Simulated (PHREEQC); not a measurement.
Acid mine or pickling water

Synthetic water in mg/L, 25 °C, pH 3.52, pe 11.8:

```csv
constituent,mg/L
Na,67.2
K,2.18
Ca,76.8
Mg,19.3
Cl,20.8
S(6) as SO4,390
N(5) as NO3,0.182
Si as SiO2,0.291
Mn(2),0.133
Cu(2),16.3
```

Valence states are taken as typed.

Model: ion-association model, phreeqc.dat, run in PHREEQC.

### Question
Give the saturation index SI = log(IAP/K) of Gypsum (CaSO4:2H2O), Chalcedony (SiO2), SiO2(a) (SiO2), Quartz (SiO2), before anything precipitates. Which could form?

### Answer
Gypsum -1.10; Chalcedony -1.76; SiO2(a) -2.60; Quartz -1.33. All of them are undersaturated. (pH 3.52.)
